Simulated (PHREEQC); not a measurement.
Brackish or sea water: an equilibrium model

Synthetic water in mg/kgw, 20 °C, pH 7.25, pe 8.6:

| constituent | mg/kgw |
|---|---|
| Na | 1800 |
| K | 81.8 |
| Ca | 278 |
| Mg | 395 |
| Cl | 3710 |
| S(6) as SO4 | 889 |
| Alkalinity as HCO3 | 20 |
| Ba | 2.75 |
| Si as SiO2 | 90.1 |
| F | 0.994 |
| Ni | 0.872 |
| O(0) (dissolved oxygen) | 8.32 |
| Sr | 2.6 |

Valence states are taken as typed.

The numbers come from PHREEQC with the ion-association model, wateq4f.dat.

This is a speciation only: nothing precipitates in the calculation.

Q: Estimate the ionic strength, charge-balance error.

A: ionic strength 0.145 mol/kgw; charge-balance error 1.4 %.

Q: In which forms is C present?

A: HCO3- 81 %, CO2 8.2 %, MgHCO3+ 5.1 %, CaHCO3+ 2.1 %, NaHCO3 2.0 %, NiCO3 1.0 % of the C.

The solution is supersaturated, for example in Barite, Quartz (slow to form), so a real one may precipitate; this is no full list. Species that the database lacks are ignored. SiF6-2 is the database's only silicon fluoride. The database's nickel carbonate constants are estimates that later reviews lower a good deal.
